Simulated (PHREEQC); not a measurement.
Make-up at 25 °C: 0.052 mol NH4HF2, 0.00063 mol H2SiF6, 0.48 mol H3BO3 and 0.016 mol HCl per kg of water. Closed to the air; pH follows from the charge balance.

Equilibrium calculation in PHREEQC: ion-association model, phreeqc.dat.

Problem. Give the saturation index SI = log(IAP/K) of Quartz (SiO2), SiO2(a) (SiO2), Chalcedony (SiO2), before anything precipitates. Which could form?

Solution. Quartz +0.69; SiO2(a) -0.57; Chalcedony +0.27. Supersaturated: Quartz, Chalcedony. (pH 3.38.)

SiF6-2 is the database's only silicon fluoride. Real BF4- forms and hydrolyses slowly; the run takes it at equilibrium.

A positive SI says that a solid can form, not how fast.
